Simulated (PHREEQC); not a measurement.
Solution (20 °C): 6.6 mmol/kgw KOH, 0.25 mmol/kgw H4SiO4, 12 mmol/kgw H3BO3 and 10 mmol/kgw TMAH. Closed to the air; pH follows from the charge balance.

Equilibrium calculation in PHREEQC: ion-association model, phreeqc.dat.

### Question
Give the saturation index SI = log(IAP/K) of Chalcedony (SiO2), SiO2(a) (SiO2), Quartz (SiO2), before anything precipitates. Which could form?

### Answer
Chalcedony -1.91; SiO2(a) -2.77; Quartz -1.46. All of them are undersaturated. (pH 11.75.)

(CH3)4N+ isn't in the database: it is added as a free cation with an ion size of 4 Å.
